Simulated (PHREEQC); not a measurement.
Part of a PHREEQC output (ion-association model, wateq4f.dat) (species under 1e-09 mol/kgw left out):

```
Initial solution 1.

-----------------------------Solution composition------------------------------

	Elements           Molality       Moles

	Ca                9.200e-02   9.200e-02
	Cl                1.840e-01   1.840e-01
	Na                1.380e-01   1.380e-01
	S(6)              6.900e-02   6.900e-02

----------------------------Description of solution----------------------------

                                       pH  =   6.553      Charge balance
                                       pe  =   4.000
                        Activity of water  =   0.992
                 Ionic strength (mol/kgw)  =   3.538e-01
                       Mass of water (kg)  =   1.000e+00
                 Total alkalinity (eq/kg)  =  -4.308e-15
                       Temperature (°C)  =  90.00
                  Electrical balance (eq)  =   1.692e-11
 Percent error, 100*(Cat-|An|)/(Cat+|An|)  =   0.00
                               Iterations  =   8
                                  Total H  = 1.110124e+02
                                  Total O  = 5.578222e+01

----------------------------Distribution of species----------------------------

                                               Log       Log       Log    mole V
   Species          Molality    Activity  Molality  Activity     Gamma  cm³/mol

   OH-             2.106e-06   1.317e-06    -5.677    -5.880    -0.204     (0)
   H+              3.716e-07   2.797e-07    -6.430    -6.553    -0.123      0.00
   H2O             5.551e+01   9.924e-01     1.744    -0.003     0.000     18.66
Ca            9.200e-02
   Ca+2            6.277e-02   1.459e-02    -1.202    -1.836    -0.634     (0)
   CaSO4           2.923e-02   3.171e-02    -1.534    -1.499     0.035     (0)
   CaHSO4+         2.476e-07   1.728e-07    -6.606    -6.762    -0.156     (0)
   CaOH+           1.234e-08   8.592e-09    -7.909    -8.066    -0.157     (0)
Cl            1.840e-01
   Cl-             1.840e-01   1.165e-01    -0.735    -0.934    -0.198     (0)
Na            1.380e-01
   Na+             1.319e-01   9.001e-02    -0.880    -1.046    -0.166     (0)
   NaSO4-          6.139e-03   4.186e-03    -2.212    -2.378    -0.166     (0)
S(6)          6.900e-02
   SO4-2           3.363e-02   6.616e-03    -1.473    -2.179    -0.706     (0)
   CaSO4           2.923e-02   3.171e-02    -1.534    -1.499     0.035     (0)
   NaSO4-          6.139e-03   4.186e-03    -2.212    -2.378    -0.166     (0)
   HSO4-           1.499e-06   9.852e-07    -5.824    -6.006    -0.182     (0)
   CaHSO4+         2.476e-07   1.728e-07    -6.606    -6.762    -0.156     (0)

------------------------------Saturation indices-------------------------------

  Phase               SI** log IAP   log K(363 K,   1 atm)

  Gypsum            0.77     -4.02   -4.79  CaSO4:2H2O
  H2(g)           -21.11    -24.49   -3.38  H2
  H2O(g)           -0.13     -0.00    0.13  H2O
  Halite           -3.68     -1.98    1.70  NaCl
  Mirabilite       -5.68     -4.30    1.38  Na2SO4:10H2O
  O2(g)           -23.08    -26.19   -3.11  O2
  Portlandite      -7.47     11.26   18.73  Ca(OH)2
  Thenardite       -4.02     -4.27   -0.25  Na2SO4

**For a gas, SI = log10(fugacity). Fugacity = pressure * phi / 1 atm.
  For ideal gases, phi = 1.
```

Q: What share of the Ca does its main species hold, and what mean charge does dissolved Ca carry?

A: Ca+2 holds 68 % of the Ca; over all its species the charge per Ca is 1.36.

Precipitation was switched off in this run. Examples of supersaturated solids here: Gypsum. Others may be too. Complexes and solids missing from the database can't appear. At this temperature some constants are extrapolated from 25 °C, and those without enthalpy data are left unchanged. Rows of some solids may be left out of the saturation table. The pe isn't typed and stays at its default of 4, so the indices of metals, sulfur and redox gases mean little. Solids whose constants lack an enthalpy keep their 25 °C log K in the table.
